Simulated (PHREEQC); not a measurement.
Part of a PHREEQC output (ion-association model, wateq4f.dat) (species under 1e-09 mol/kgw left out):

```
Initial solution 1.

-----------------------------Solution composition------------------------------

	Elements           Molality       Moles

	C(4)              5.667e-06   5.667e-06  Equilibrium with CO2(g)
	F                 1.040e-02   1.040e-02
	N(-3)             3.500e-03   3.500e-03
	S(6)              2.100e-03   2.100e-03

----------------------------Description of solution----------------------------

                                       pH  =   2.782      Charge balance
                                       pe  =   4.000
                        Activity of water  =   1.000
                 Ionic strength (mol/kgw)  =   6.744e-03
                       Mass of water (kg)  =   1.000e+00
                 Total alkalinity (eq/kg)  =  -1.110e-02
                       Total CO2 (mol/kg)  =   5.667e-06
                       Temperature (°C)  =  70.00
                  Electrical balance (eq)  =  -1.641e-13
 Percent error, 100*(Cat-|An|)/(Cat+|An|)  =  -0.00
                               Iterations  =   8
                                  Total H  = 1.110375e+02
                                  Total O  = 5.551463e+01

----------------------------Distribution of species----------------------------

                                               Log       Log       Log    mole V
   Species          Molality    Activity  Molality  Activity     Gamma  cm³/mol

   H+              1.797e-03   1.651e-03    -2.745    -2.782    -0.037      0.00
   H2O             5.551e+01   9.997e-01     1.744    -0.000     0.000     18.43
C(4)          5.667e-06
   CO2             5.665e-06   5.674e-06    -5.247    -5.246     0.001     (0)
   HCO3-           1.851e-09   1.688e-09    -8.733    -8.773    -0.040     (0)
F             1.040e-02
   HF              8.614e-03   8.628e-03    -2.065    -2.064     0.001     (0)
   F-              1.598e-03   1.451e-03    -2.796    -2.838    -0.042     (0)
   HF2-            6.032e-05   5.478e-05    -4.220    -4.261    -0.042     (0)
   H2F2            3.361e-05   3.366e-05    -4.474    -4.473     0.001     (0)
N(-3)         3.500e-03
   NH4+            3.454e-03   3.141e-03    -2.462    -2.503    -0.041     (0)
   NH4SO4-         4.572e-05   4.167e-05    -4.340    -4.380    -0.040     (0)
   NH3             1.688e-08   1.688e-08    -7.773    -7.773     0.000     (0)
S(6)          2.100e-03
   SO4-2           1.493e-03   1.030e-03    -2.826    -2.987    -0.161     (0)
   HSO4-           5.613e-04   5.110e-04    -3.251    -3.292    -0.041     (0)
   NH4SO4-         4.572e-05   4.167e-05    -4.340    -4.380    -0.040     (0)

------------------------------Saturation indices-------------------------------

  Phase               SI** log IAP   log K(343 K,   1 atm)

  CO2(g)           -3.40     -5.25   -1.85  CO2
  H2(g)           -13.56    -16.88   -3.32  H2
  H2O(g)           -0.50     -0.00    0.50  H2O
  NH3(g)           -8.76     -7.77    0.98  NH3
  O2(g)           -42.91    -46.00   -3.09  O2

**For a gas, SI = log10(fugacity). Fugacity = pressure * phi / 1 atm.
  For ideal gases, phi = 1.
```

**Question.** What share of the S does its main species hold, and what mean charge does dissolved S carry?

**Answer.** SO4-2 holds 71 % of the S; over all its species the charge per S is -1.71.

No solid was allowed to form. Complexes and solids missing from the database can't appear. Constants without temperature data keep their 25 °C values here. Rows of some solids may be left out of the saturation table. The pe isn't typed and stays at its default of 4, so the indices of metals, sulfur and redox gases mean little. Solids whose constants lack an enthalpy keep their 25 °C log K in the table.
